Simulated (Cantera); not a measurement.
Feed: 1 mol C2H5OH, 0.017 mol NH3, equilibrated at 650 K and 1.00 bar.

Cantera equilibrium calculation (NASA polynomials, part measured and part estimated; ideal gas, pure solids and liquids). Candidate condensed phases: C, C6H6, C7H8, C8H18, H2O; 136 gas species. Equilibrium is a limit: real reactors are often held back by kinetics, nucleation or transport.

Base state: CH4 0.450, H2O 0.366, H2 0.132, CO2 0.0473, N2 0.00390, CO 0.00109, NH3 5.58e-5 (mole fractions); condensed: C(graphite).

Q: What changes in the equilibrium state with this change: C2H5OH replaced by acetone?

A: 
```
species            before    after
----------------  -------  -------
CH4                 0.450    0.450
H2O                 0.366    0.366
H2                  0.132    0.132
CO                0.00109  0.00109
CO2                0.0473   0.0473
N2                0.00390  0.00390
NH3               5.58e-5  5.58e-5
C(graphite), mol    0.921     1.92
```
The feed counts by its element totals alone.

Q: What changes in the equilibrium state with this change: C2H5OH replaced by C3H8?

A: 
```
species            before    after
----------------  -------  -------
CH4                 0.450    0.819
H2                  0.132    0.177
N2                0.00390  0.00379
H2O                 0.366        0
CO2                0.0473        0
CO                0.00109        0
NH3               5.58e-5  8.61e-5
C(graphite), mol    0.921     1.18
```
